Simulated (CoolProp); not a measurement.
CF3OCH3 (HFE-143m) along the isobar 0.748 MPa: density (kg/m³) from the reference equation and from simpler models built on Tc = 377.9 K, pc = 3.645 MPa, ω = 0.289; each cubic takes its own stable root.

Computed with CoolProp (reference Helmholtz-energy equation of state, Akasaka 2012).

```csv
T (K),phase,reference
279.4,liquid,1153
295,liquid,1104
310.7,gas,35.17
326.3,gas,32.16
341.9,gas,29.84
357.5,gas,27.93
373.1,gas,26.33
388.8,gas,24.93
404.4,gas,23.71
420,gas,22.63
```

Q: How far does each simpler model (van der Waals, Soave-Redlich-Kwong, Peng-Robinson) lie from the reference over these 10 states: mean and median of the absolute difference, and the worst?

A: 
- van der Waals: mean 21.7 %, median 3.2 %, worst -96.8 % at 295 K and 0.748 MPa
- Soave-Redlich-Kwong: mean 4.3 %, median 1.2 %, worst -16.8 % at 295 K and 0.748 MPa
- Peng-Robinson: mean 1.5 %, median 0.4 %, worst -5.6 % at 295 K and 0.748 MPa

At some of these states van der Waals gives the other phase, because its saturation line lies elsewhere.
